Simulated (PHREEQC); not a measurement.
PHREEQC input (ion-association model, wateq4f.dat):

```
SOLUTION 1
  temp 85
  units mol/kgw
  pH 7 charge
  Cl 0.0017
  S(6) 0.23
  Ni 0.23
END
```

Output (species under 1e-08 mol/kgw left out):

```
Initial solution 1.

-----------------------------Solution composition------------------------------

	Elements           Molality       Moles

	Cl                1.700e-03   1.700e-03
	Ni                2.300e-01   2.300e-01
	S(6)              2.300e-01   2.300e-01

----------------------------Description of solution----------------------------

                                       pH  =   3.937      Charge balance
                                       pe  =   4.000
                        Activity of water  =   0.994
                 Ionic strength (mol/kgw)  =   4.081e-01
                       Mass of water (kg)  =   1.000e+00
                 Total alkalinity (eq/kg)  =  -1.700e-03
                       Temperature (°C)  =  85.00
                  Electrical balance (eq)  =  -4.971e-10
 Percent error, 100*(Cat-|An|)/(Cat+|An|)  =  -0.00
                               Iterations  =   7
                                  Total H  = 1.110141e+02
                                  Total O  = 5.642622e+01

----------------------------Distribution of species----------------------------

                                               Log       Log       Log    mole V
   Species          Molality    Activity  Molality  Activity     Gamma  cm³/mol

   H+              1.542e-04   1.156e-04    -3.812    -3.937    -0.125      0.00
   H2O             5.551e+01   9.943e-01     1.744    -0.002     0.000     18.60
Cl            1.700e-03
   Cl-             1.611e-03   1.007e-03    -2.793    -2.997    -0.204     (0)
   NiCl+           8.901e-05   6.236e-05    -4.051    -4.205    -0.155     (0)
   NiCl2           2.076e-07   2.280e-07    -6.683    -6.642     0.041     (0)
Ni            2.300e-01
   NiSO4           1.272e-01   1.397e-01    -0.896    -0.855     0.041     (0)
   Ni+2            1.023e-01   2.465e-02    -0.990    -1.608    -0.618     (0)
   Ni(SO4)2-2      3.834e-04   9.236e-05    -3.416    -4.035    -0.618     (0)
   NiCl+           8.901e-05   6.236e-05    -4.051    -4.205    -0.155     (0)
   NiOH+           1.400e-06   9.808e-07    -5.854    -6.008    -0.155     (0)
   NiCl2           2.076e-07   2.280e-07    -6.683    -6.642     0.041     (0)
S(6)          2.300e-01
   NiSO4           1.272e-01   1.397e-01    -0.896    -0.855     0.041     (0)
   SO4-2           1.005e-01   1.892e-02    -0.998    -1.723    -0.725     (0)
   HSO4-           1.547e-03   1.006e-03    -2.810    -2.997    -0.187     (0)
   Ni(SO4)2-2      3.834e-04   9.236e-05    -3.416    -4.035    -0.618     (0)

------------------------------Saturation indices-------------------------------

  Phase               SI** log IAP   log K(358 K,   1 atm)

  Bunsenite        -3.25      6.26    9.51  NiO
  H2(g)           -15.87    -19.24   -3.37  H2
  H2O(g)           -0.22     -0.00    0.22  H2O
  Morenosite       -1.35     -3.35   -2.00  NiSO4:7H2O
  Ni(OH)2          -8.28      6.26   14.54  Ni(OH)2
  Ni4(OH)6SO4     -16.55     15.45   32.00  Ni4(OH)6SO4
  O2(g)           -34.67    -37.78   -3.11  O2
  Retgersite       -1.44     -3.35   -1.90  NiSO4:6H2O

**For a gas, SI = log10(fugacity). Fugacity = pressure * phi / 1 atm.
  For ideal gases, phi = 1.
```

Precipitation was switched off in this run. Species that the database lacks are ignored. Constants without temperature data keep their 25 °C values here. Rows of some solids may be left out of the saturation table. The pe isn't typed and stays at its default of 4, so the indices of metals, sulfur and redox gases mean little. Solids whose constants lack an enthalpy keep their 25 °C log K in the table.
